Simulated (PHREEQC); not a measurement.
A solution holds 0.031 mol/kgw TMAH and 0.039 mol/kgw NaAlO2, at 25 °C. Closed to the air; pH follows from the charge balance.

The numbers come from PHREEQC with the ion-association model, phreeqc.dat.

**Question.** Give the saturation index SI = log(IAP/K) of Gibbsite (Al(OH)3), Al(OH)3(a) (Al(OH)3), before anything precipitates. Which could form?

**Answer.** Gibbsite +0.67; Al(OH)3(a) -2.02. Supersaturated: Gibbsite. (pH 12.38.)

(CH3)4N+ isn't in the database: it is added as a free cation with an ion size of 4 Å.
